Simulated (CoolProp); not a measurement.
Vapour-liquid equilibrium of R125 (1) + CF3OCH3 (HFE-143m) (2) at 10.7 bar; x and y are mole fractions of (1).

The numbers come from the multi-fluid Helmholtz-energy mixture model, Lemmon 2005 and Akasaka 2012; pair parameters Bell 2016 in CoolProp.

| x | bubble temperature (°C) | y at the bubble point | dew temperature at overall composition x (°C) | liquid density (mol/L) |
|---|---|---|---|---|
| 0.05 | 46.0 | 0.084 | 46.9 | ___ |
| 0.2 | 40.3 | 0.311 | 43.2 | 10.21 |
| 0.35 | 34.8 | 0.500 | 39.2 | ___ |
| 0.5 | 29.7 | 0.656 | 34.8 | 10.33 |
| 0.65 | 25.1 | ___ | 29.9 | 10.36 |
| 0.8 | 20.8 | 0.888 | 24.4 | ___ |
| 0.95 | ___ | ___ | 18.1 | 10.36 |

**Question.** Some entries are withheld; supply them.

**Answer.** 
- 0.05, liquid density (mol/L): 10.11
- 0.35, liquid density (mol/L): 10.28
- 0.65, y at the bubble point: 0.784
- 0.8, liquid density (mol/L): 10.37
- 0.95, bubble temperature (°C): 16.9
- 0.95, y at the bubble point: 0.974

No azeotrope shows between x = 0.05 and 0.95.

The pair parameters rest on a limited set of measurements; away from them the model extrapolates.
